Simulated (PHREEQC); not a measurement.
Predominance of Fe at 10 °C: total Fe 8e-06 mol/kgw, in an inert sodium salt; pH is set by adding NaOH or an inert acid, and the ionic strength runs from 0.10 to 0.60 mol/kgw over the map. No CO2 enters from the air. The second axis is log10 of total P in mol/kgw; Fe is present as Fe(3), under 0.21 atm of O2. Solids allowed: Goethite, Strengite. Others were left out.  Each point names the form that holds most of the Fe.

All values are PHREEQC results (ion-association model, wateq4f.dat), not measurements.

Task: At log total P = -1.2, how does the predominant form change with pH (grid from 1 to 13, step 1)?

Result: FeH2PO4+2 at pH 1 to 2; Strengite (solid) at pH 3 to 4; Goethite (solid) at pH 5 to 13.

Task: At log total P = -1.7, how does the predominant form change with pH (grid from 1 to 13, step 1)?

Result: FeH2PO4+2 at pH 1 to 2; Strengite (solid) at pH 3 to 4; Goethite (solid) at pH 5 to 13.

Phases and species missing from the database can't appear, and slow reactions may keep a real system off this map. H3PO4, which wateq4f.dat lacks, is added to it with the constant of phreeqc.dat. At this temperature some constants are extrapolated from 25 °C, and those without enthalpy data are left unchanged.
